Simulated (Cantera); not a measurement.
Predominance diagram of Cu at 1575 K against the partial pressures of O2 and H2O (log10, bar). Standard-state values (1 bar) from the NASA 1993 polynomials, evaluated with Cantera. Candidates: Cu(l), Cu2O(l). Only these pure phases compete in this equilibrium. 

**Question.** Which phase is stable at these pairs, and which metal-bearing vapour leads over it? (-0.6, -12); (-3.9, -7.7); (-8, -3.4); (-6.4, -1.7); (-6, -1.7); (-1.5, -10.3); (-3.1, -2.6)

**Answer.** 
```tsv
log p(O2)	log p(H2O)	phase	chief vapour	log p (bar)
-0.6	-12	Cu2O(l)	Cu	-5.3
-3.9	-7.7	Cu(l)	Cu	-4.6
-8	-3.4	Cu(l)	Cu	-4.6
-6.4	-1.7	Cu(l)	Cu	-4.6
-6	-1.7	Cu(l)	Cu	-4.6
-1.5	-10.3	Cu2O(l)	Cu	-5.1
-3.1	-2.6	Cu2O(l)	Cu	-4.7
```
